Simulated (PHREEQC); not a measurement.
Part of a PHREEQC output (ion-association model, wateq4f.dat) (species under 1e-09 mol/kgw left out):

```
Initial solution 1.

-----------------------------Solution composition------------------------------

	Elements           Molality       Moles

	K                 2.520e-02   2.520e-02
	P                 1.700e-02   1.700e-02

----------------------------Description of solution----------------------------

                                       pH  =   6.950      Charge balance
                                       pe  =   4.000
                        Activity of water  =   0.999
                 Ionic strength (mol/kgw)  =   3.300e-02
                       Mass of water (kg)  =   1.000e+00
                 Total alkalinity (eq/kg)  =   8.200e-03
                       Temperature (°C)  =  25.00
                  Electrical balance (eq)  =   7.579e-15
 Percent error, 100*(Cat-|An|)/(Cat+|An|)  =   0.00
                               Iterations  =   6
                                  Total H  = 1.110382e+02
                                  Total O  = 5.557422e+01

----------------------------Distribution of species----------------------------

                                               Log       Log       Log    mole V
   Species          Molality    Activity  Molality  Activity     Gamma  cm³/mol

   H+              1.288e-07   1.121e-07    -6.890    -6.950    -0.060      0.00
   OH-             1.064e-07   8.922e-08    -6.973    -7.050    -0.077     (0)
   H2O             5.551e+01   9.993e-01     1.744    -0.000     0.000     18.07
K             2.520e-02
   K+              2.500e-02   2.098e-02    -1.602    -1.678    -0.076     (0)
   KHPO4-          1.993e-04   1.696e-04    -3.700    -3.771    -0.070     (0)
P             1.700e-02
   H2PO4-          8.800e-03   7.489e-03    -2.056    -2.126    -0.070     (0)
   HPO4-2          8.001e-03   4.147e-03    -2.097    -2.382    -0.285     (0)
   KHPO4-          1.993e-04   1.696e-04    -3.700    -3.771    -0.070     (0)
   H3PO4           1.227e-07   1.236e-07    -6.911    -6.908     0.003     (0)
   PO4-3           7.315e-08   1.667e-08    -7.136    -7.778    -0.642     (0)

------------------------------Saturation indices-------------------------------

  Phase               SI** log IAP   log K(298 K,   1 atm)

  H2(g)           -21.90    -25.05   -3.15  H2
  H2O(g)           -1.51     -0.00    1.51  H2O
  O2(g)           -39.39    -42.28   -2.89  O2

**For a gas, SI = log10(fugacity). Fugacity = pressure * phi / 1 atm.
  For ideal gases, phi = 1.
```

Problem. What share of the P does its main species hold, and what mean charge does dissolved P carry?

Solution. H2PO4- holds 52 % of the P; over all its species the charge per P is -1.47.

Precipitation was switched off in this run. H3PO4, which wateq4f.dat lacks, is added to it with the constant of phreeqc.dat. Rows of some solids may be left out of the saturation table. The pe isn't typed and stays at its default of 4, so the indices of metals, sulfur and redox gases mean little.
